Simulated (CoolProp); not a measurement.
A simple Rankine cycle with isopentane: condensing at 293.15 K, boiler at 1.97 MPa, turbine inlet 431.2 K, turbine efficiency 0.6, pump efficiency 0.7, no recuperator. Each further row changes one setting.

Values from CoolProp's reference Helmholtz-energy equation of state, Lemmon 2006. It is a short technical equation, of lower accuracy than the large ones.

```
case                             thermal efficiency (%)  net work (kJ/kg)  heat in (kJ/kg)  turbine exit temperature (K)  volume ratio over the turbine
-------------------------------  ----------------------  ----------------  ---------------  ----------------------------  -----------------------------
as stated                                          12.8              71.5              559                         368.6                           32.7
turbine inlet 451.2 K                              12.7              78.3              616                         393.2                           30.1
condensing temperature 285.15 K                    13.6              78.5              577                         364.8                           44.0
boiler pressure 1.38 MPa                           11.9              69.3              584                         382.3                           19.8
turbine efficiency 0.5                             10.5              58.9              559                         374.9                           33.3
```
